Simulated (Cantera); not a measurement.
A closed system holds: 1 mol SiO2, 0.33 mol C, 12 mol N2, 2.9 mol CH4, held at 2298.15 K and 10.0 mbar.

These are equilibrium values from Cantera (NASA tables, ideal gas, pure condensed phases), not measurements of a reactor. Candidate condensed phases: C, C6H6, C7H8, C8H18, H2O, Si, SiC, SiO2, Si2N2O, Si3N4; 151 gas species. The tables' values for SiN are old estimates; treat these amounts as uncertain. Gases not in the tables: Si2H6 and higher silanes. Kinetics and transport are ignored.

Base state: N2 0.573, H2 0.248, CO 0.0953, H 0.0477, HCN 0.0154, Si 0.0131, SiC2 0.00180, SiO 0.00162 (mole fractions); condensed: C(graphite) + SiC(s).

### Question
What changes in the equilibrium state with this change: temperature from 2298.15 K to 1298 K?

### Answer
```
species            before    after
----------------  -------  -------
N2                  0.573    0.612
H2                  0.248    0.308
CO                 0.0953   0.0798
H                  0.0477  5.95e-6
Si                 0.0131    <1e-9
HCN                0.0154  8.82e-5
SiO               0.00162  6.71e-7
SiC2              0.00180    <1e-9
Si2C              0.00106    <1e-9
C(graphite), mol    0.168     1.73
SiC(s), mol         0.605        0
Si2N2O(s), mol          0    0.500
```
N2 is the only nitrogen source here; it is nearly inert below about 1500 K, so the nitride shown seldom forms there in practice.

### Question
What changes in the equilibrium state with this change: temperature from 2298.15 K to 800 K?

### Answer
| species | before | after |
|---|---|---|
| N2 | 0.573 | 0.675 |
| H2 | 0.248 | 0.323 |
| CH4 | 1.32e-7 | 0.00141 |
| CO | 0.0953 | 3.32e-5 |
| H | 0.0477 | <1e-9 |
| Si | 0.0131 | <1e-9 |
| HCN | 0.0154 | 4.38e-8 |
| SiC2 | 0.00180 | <1e-9 |
| SiO | 0.00162 | <1e-9 |
| HNC | 0.00140 | <1e-9 |
| C(graphite), mol | 0.168 | 3.20 |
| SiC(s), mol | 0.605 | 0 |
| SiO2(α-quartz), mol | 0 | 1.000 |
| Si2N2O(s), mol | 0 | 0.000212 |
N2 is the only nitrogen source here; it is nearly inert below about 1500 K, so the nitride shown seldom forms there in practice.

### Question
What changes in the equilibrium state with this change: temperature from 2298.15 K to 1548.15 K?

### Answer
| species | before | after |
|---|---|---|
| N2 | 0.573 | 0.606 |
| H2 | 0.248 | 0.292 |
| CO | 0.0953 | 0.101 |
| H | 0.0477 | 0.000167 |
| Si | 0.0131 | 2.79e-8 |
| HCN | 0.0154 | 0.000618 |
| SiO | 0.00162 | 0.000240 |
| SiC2 | 0.00180 | <1e-9 |
| Si2C | 0.00106 | <1e-9 |
| C(graphite), mol | 0.168 | 0.227 |
| SiC(s), mol | 0.605 | 0.995 |
